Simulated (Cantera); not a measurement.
Predominance diagram of Ca at 1125 K against the partial pressures of O₂ and Cl₂ (log10, bar). Source: NASA polynomial tables (part measured, part estimated), evaluated in Cantera. Candidates: Ca(l), CaCl₂(l), CaO(s). Only these pure phases compete in this equilibrium. Not in the tables: oxide halides.

Q: Which phase is stable at these pairs, and which metal-bearing vapour leads over it? (-13.3, -36); (-9.3, -9); (-16, -36); (-14.7, -18); (-20, -15); (-1.3, -15); (-1.3, -30)

A: 
```tsv
log p(O₂)	log p(Cl₂)	phase	chief vapour	log p (bar)
-13.3	-36	CaO(s)	Ca	-20.0
-9.3	-9	CaCl₂(l)	CaCl₂	-6.0
-16	-36	CaO(s)	Ca	-18.7
-14.7	-18	CaO(s)	CaCl₂	-11.6
-20	-15	CaCl₂(l)	CaCl₂	-6.0
-1.3	-15	CaO(s)	CaCl₂	-15.3
-1.3	-30	CaO(s)	CaO	-22.5
```
